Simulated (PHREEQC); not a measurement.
A solution holds 0.22 mol Cd(NO3)2, 5.3e-05 mol Fe2(SO4)3 and 0.02 mol NaBr per kg of water, at 20 °C. Closed to the air; pH follows from the charge balance.

The numbers come from PHREEQC with the ion-association model, wateq4f.dat.

Task: Give the saturation index SI = log(IAP/K) of Goethite (FeOOH), Jarosite-Na (NaFe3(SO4)2(OH)6), Fe(OH)3(a) (Fe(OH)3), Hematite (Fe2O3), before anything precipitates. Which could form?

Result: Goethite +6.13; Jarosite-Na -3.00; Fe(OH)3(a) +0.41; Hematite +14.24. Supersaturated: Goethite, Fe(OH)3(a), Hematite. (pH 3.95.)
